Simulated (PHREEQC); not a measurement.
**Brine (model solution)**

A solution holds 1.8 mol/kgw K2CO3, 0.038 mol/kgw H3BO3 and 0.079 mol/kgw KBr, at 25 °C. Closed to the air; pH follows from the charge balance.

Equilibrium calculation in PHREEQC: Pitzer model, pitzer.dat.

Each row changes one thing in this solution. Precipitation was switched off in this run.

```csv
case,pH,ionic strength (mol/kgw),HCO3- (mol/kgw),B(OH)3 (mol/kgw),B3O3(OH)4- (mol/kgw),CO2 (mol/kgw),SI of Kalicinite (KHCO3),"SI of Boric_acid,s (B(OH)3)"
as made,11.46,5.44,0.0392,0.000380,1.74e-7,1.07e-7,-1.91,-3.84
diluted 5-fold with water,11.31,1.09,0.0102,4.66e-5,7.93e-10,6.06e-8,-3.01,-4.39
KBr from 0.079 to 0.395 mol/kgw,11.47,5.76,0.0391,0.000417,2.02e-7,1.02e-7,-1.87,-3.84
H3BO3 from 0.038 to 0.0038 mol/kgw,12.07,5.47,0.0100,9.53e-6,1.09e-11,6.78e-9,-2.50,-5.44
```

Species that the database lacks are ignored. In brines, pH and single-ion activities rest on the MacInnes convention.
